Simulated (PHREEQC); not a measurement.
PHREEQC input (ion-association model, phreeqc.dat):

```
SOLUTION 1
  temp 25
  units mol/kgw
  pH 7 charge
  B 0.015
  P 0.0085
  Na 0.017
END
```

Output:

```
Initial solution 1.

-----------------------------Solution composition------------------------------

	Elements           Molality       Moles

	B                 1.500e-02   1.500e-02
	Na                1.700e-02   1.700e-02
	P                 8.500e-03   8.500e-03

----------------------------Description of solution----------------------------

                                       pH  =   7.956      Charge balance
                                       pe  =   4.000
    Specific Conductance (µS/cm,  25°C)  = 1416
                        Density (g/cm³)  =   0.99855
                               Volume (L)  =   1.00359
                        Activity of water  =   0.999
                 Ionic strength (mol/kgw)  =   2.437e-02
                       Mass of water (kg)  =   1.000e+00
                 Total alkalinity (eq/kg)  =   8.500e-03
                       Temperature (°C)  =  25.00
                  Electrical balance (eq)  =  -4.492e-13
 Percent error, 100*(Cat-|An|)/(Cat+|An|)  =  -0.00
                               Iterations  =   7
                                  Total H  = 1.110659e+02
                                  Total O  = 5.558522e+01

----------------------------Distribution of species----------------------------

                                               Log       Log       Log    mole V
   Species          Molality    Activity  Molality  Activity     Gamma  cm³/mol

   OH-             1.068e-06   9.141e-07    -5.972    -6.039    -0.067     -3.96
   H+              1.254e-08   1.106e-08    -7.902    -7.956    -0.054      0.00
   H2O             5.551e+01   9.993e-01     1.744    -0.000     0.000     18.07
B             1.500e-02
   H3BO3           1.414e-02   1.422e-02    -1.850    -1.847     0.002     39.23
   H2BO3-          8.592e-04   7.395e-04    -3.066    -3.131    -0.065     (0)
H(0)          1.724e-27
   H2              8.619e-28   8.668e-28   -27.065   -27.062     0.002     28.61
Na            1.700e-02
   Na+             1.686e-02   1.456e-02    -1.773    -1.837    -0.064     -1.30
   NaHPO4-         1.371e-04   1.188e-04    -3.863    -3.925    -0.062     35.25
   NaOH            1.323e-18   1.331e-18   -17.878   -17.876     0.002     (0)
O(0)          1.102e-38
   O2              5.510e-39   5.541e-39   -38.259   -38.256     0.002     30.40
P             8.500e-03
   HPO4-2          7.501e-03   4.185e-03    -2.125    -2.378    -0.253      7.18
   H2PO4-          8.609e-04   7.458e-04    -3.065    -3.127    -0.062     33.35
   NaHPO4-         1.371e-04   1.188e-04    -3.863    -3.925    -0.062     35.25
   PO4-3           6.703e-07   1.705e-07    -6.174    -6.768    -0.595    -22.21
   H3PO4           1.208e-09   1.215e-09    -8.918    -8.915     0.002     47.41

------------------------------Saturation indices-------------------------------

  Phase               SI** log IAP   log K(298 K,   1 atm)

  H2(g)           -23.96    -27.06   -3.10  H2
  H2O(g)           -1.50     -0.00    1.50  H2O
  O2(g)           -35.36    -38.26   -2.89  O2

**For a gas, SI = log10(fugacity). Fugacity = pressure * phi / 1 atm.
  For ideal gases, phi = 1.
```

This is a speciation only: nothing precipitates in the calculation. Complexes and solids missing from the database can't appear. Rows of some solids may be left out of the saturation table. The pe isn't typed and stays at its default of 4, so the indices of metals, sulfur and redox gases mean little. The printed conductance leaves out ions that have no diffusion coefficient in the database.
